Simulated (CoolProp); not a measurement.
The fluid at 298.15 K and 0.107 MPa flows at 0.32 m/s in a round tube of 1 mm bore and 1.5 µm roughness, fully developed (64/Re and Nu = 3.66 if laminar; Colebrook and Gnielinski if turbulent). The same conditions are run with several fluids, on thermodynamics alone (safety and materials aside).

The numbers come from the reference Helmholtz-energy equation of state of each fluid (normal hydrogen: Leachman 2009; R13: Platzer 1990; R1234ze(E): Thol 2016; C2F6 (R116): Lemmon 2006; sulfur hexafluoride: Guder 2009) in CoolProp. The equations of Platzer and Polt are older, rougher fits.

| fluid | Reynolds number | Darcy friction factor | pressure drop (Pa/m) | heat-transfer coefficient (W/(m² K)) | mass flow (kg/h) |
|---|---|---|---|---|---|
| normal hydrogen | … | 20.5 | … | 680 | … |
| R13 | … | 0.631 | 147 | 45.1 | 0.00412 |
| R1234ze(E) | 131 | 0.489 | 126 | 50.4 | 0.00457 |
| C2F6 (R116) | 137 | … | 145 | 54.1 | 0.00545 |
| sulfur hexafluoride | 134 | 0.477 | 156 | 47.6 | … |

Question: What belongs in the gaps?

Answer: 
- normal hydrogen, Reynolds number: 3.13
- normal hydrogen, pressure drop (Pa/m): 91.1
- normal hydrogen, mass flow (kg/h): 7.87e-5
- R13, Reynolds number: 102
- C2F6 (R116), Darcy friction factor: 0.469
- sulfur hexafluoride, mass flow (kg/h): 0.00577

Transport values come from each fluid's own correlations; those of R13, R1234ze(E), C2F6 (R116) are estimates that may be off by 10 % or more.
